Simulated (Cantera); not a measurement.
Input (Python, Cantera) and output of one run.

```python
import numpy as np
import cantera as ct

gas_names = """
    C CN CO CO2 C2 CCN CNC C2N2 C2O C3 C3O2 C4 C4N2 C5 N NCO NO NO2 NO3 N2 N2O O O2 O3 Si SiC SiC2 SiN
    SiO SiO2 Si2 Si2C Si2N Si3
""".split()
cond_names = """
    C(gr) Si(cr) Si(L) SiC(b) SiO2(Lqz) SiO2(hqz) SiO2(L) Si2N2O(s) Si3N4(a)
""".split()


# ... load() reads the species with a 1 bar reference pressure and builds the phases ...
atoms = {
    'SiC': {'Si': 1, 'C': 1},
    'CO2': {'C': 1, 'O': 2},
    'N2': {'N': 2},
}
top_T = {'C(gr)': 4500, 'SiC(b)': 3050, 'Si2N2O(s)': 2100, 'Si3N4(a)': 2400}  # K; cautious upper limits of use, not melting points


# ... equilibrate(T, P, feed) seeds the gas with the atoms and calls Mixture.equilibrate('TP', solver="vcs", rtol=1e-11, max_steps=5000) ...
results = []
feed = {'SiC': 1, 'CO2': 1.1, 'N2': 120}  # mol
P = 24000  # Pa
for T in [1423, 1498, 1573, 1648, 1723, 1798, 1873, 1948, 2023, 2098, 2173]:
    mix = equilibrate(T, P, feed)
    results.append((T, P, feed, dict(zip(mix.species_names, mix.species_moles))))

top = {s: max(r[3][s] / sum(r[3][g] for g in gas_names) for r in results) for s in gas_names}
cols = sorted((s for s in top if top[s] > 0.001), key=lambda s: -top[s])[:9]
seen = [c for c in cond_names if any(r[3].get(c, 0) > 1e-12 for r in results)]
print("log10 of partial pressures in bar; condensed amounts in mol")
print(f"{'T/K':>10s}" + "".join(f"{s[:9]:>10s}" for s in cols + seen))
for T, P, feed, n in results:
    ng = sum(n[g] for g in gas_names)
    print(f"{T:10.4g}" + "".join(f"{np.log10(max(n[s] / ng * P / 1e5, 1e-99)):10.3f}" for s in cols)
          + "".join(f"{n.get(c, 0):10.4g}" for c in seen))
```

It prints:

```
log10 of partial pressures in bar; condensed amounts in mol
       T/K        N2        CO       SiO     C(gr)    SiC(b) Si2N2O(s)
      1423    -0.626    -2.473    -7.183       0.4         0       0.5
      1498    -0.626    -2.473    -6.421    0.4001         0    0.4999
      1573    -0.626    -2.473    -5.734    0.4005         0    0.4995
      1648    -0.626    -2.473    -5.111    0.4019         0     0.498
      1723    -0.626    -2.443    -4.438         0    0.2728    0.3543
      1798    -0.627    -2.448    -3.781         0    0.2946    0.3107
      1873    -0.627    -2.470    -3.184         0    0.3772    0.1445
      1948    -0.628    -2.489    -2.968         0    0.4477         0
      2023    -0.628    -2.488    -2.972         0    0.4433         0
      2098    -0.628    -2.485    -2.980         0    0.4318         0
      2173    -0.628    -2.479    -3.001         0    0.4039         0
```

Equilibrium computed with Cantera from the NASA thermochemical tables; the gas is ideal and each condensed phase is pure. N2 is the only nitrogen source here; it is nearly inert below about 1500 K, so the nitride shown seldom forms there in practice. Mutual solubility and eutectic melting of coexisting phases are not modelled. The tables' values for SiN are old estimates; treat these amounts as uncertain.
